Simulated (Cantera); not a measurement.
Input (Python, Cantera) and output of one run.

```python
import numpy as np
import cantera as ct

gas_names = """
    O2 N2
""".split()
cond_names = """
    Ti(b) TiN(s) TiO(b) TiO2(ru) Ti2O3(b) Ti3O5(b) Ti4O7(s)
""".split()


# ... load() reads the species with a 1 bar reference pressure and builds the phases ...
species = {s.name: s for s in load("nasa_gas.yaml", gas_names) + load("nasa_condensed.yaml", cond_names)}
T = 1600
g = {n: (s.thermo.h(T) - T * s.thermo.s(T)) / (ct.gas_constant * T * np.log(10)) for n, s in species.items()}
valid = cond_names  # the entries whose range holds T


def stable(la, lb):
    # potentials (over RT ln 10) of the two non-metals from log10 p(O2) and log10 p(N2) in bar
    mu = {}
    mu["O"] = (g["O2"] + la) / 2
    mu["N"] = (g["N2"] + lb) / 2
    cost = {}
    for n in valid:
        c = species[n].composition
        cost[n] = (g[n] - sum(c.get(e, 0) * m for e, m in mu.items())) / c["Ti"]
    return min(cost, key=cost.get)


results = []
for lb in [0, -1.3, -2.5, -3.8, -5.1, -6.4, -7.6, -8.9, -10.2, -11.5, -12.7, -14]:
    row = [stable(la, lb) for la in [-19, -17.9, -16.9, -15.8, -14.8, -13.7, -12.7, -11.6, -10.6, -9.5, -8.4, -7.4, -6.3, -5.3, -4.2, -3.2, -2.1, -1.1, 0]]
    results.append(row)
    print(f"{lb:6.1f}  " + " ".join(f"{valid.index(n):x}" for n in row))
print("key: " + ", ".join(f"{i:x} {n}" for i, n in enumerate(valid)))
```

Output:

```
   0.0  1 1 1 1 5 6 3 3 3 3 3 3 3 3 3 3 3 3 3
  -1.3  1 1 1 5 5 6 3 3 3 3 3 3 3 3 3 3 3 3 3
  -2.5  1 1 4 5 5 6 3 3 3 3 3 3 3 3 3 3 3 3 3
  -3.8  1 4 4 5 5 6 3 3 3 3 3 3 3 3 3 3 3 3 3
  -5.1  1 4 4 5 5 6 3 3 3 3 3 3 3 3 3 3 3 3 3
  -6.4  4 4 4 5 5 6 3 3 3 3 3 3 3 3 3 3 3 3 3
  -7.6  4 4 4 5 5 6 3 3 3 3 3 3 3 3 3 3 3 3 3
  -8.9  4 4 4 5 5 6 3 3 3 3 3 3 3 3 3 3 3 3 3
 -10.2  4 4 4 5 5 6 3 3 3 3 3 3 3 3 3 3 3 3 3
 -11.5  4 4 4 5 5 6 3 3 3 3 3 3 3 3 3 3 3 3 3
 -12.7  4 4 4 5 5 6 3 3 3 3 3 3 3 3 3 3 3 3 3
 -14.0  4 4 4 5 5 6 3 3 3 3 3 3 3 3 3 3 3 3 3
key: 0 Ti(b), 1 TiN(s), 2 TiO(b), 3 TiO2(ru), 4 Ti2O3(b), 5 Ti3O5(b), 6 Ti4O7(s)
```

Source: NASA polynomial tables (part measured, part estimated), evaluated in Cantera. TiN, TiO: taken at fixed stoichiometry. Not in the tables: Magnéli phases beyond Ti4O7, Ti2N.
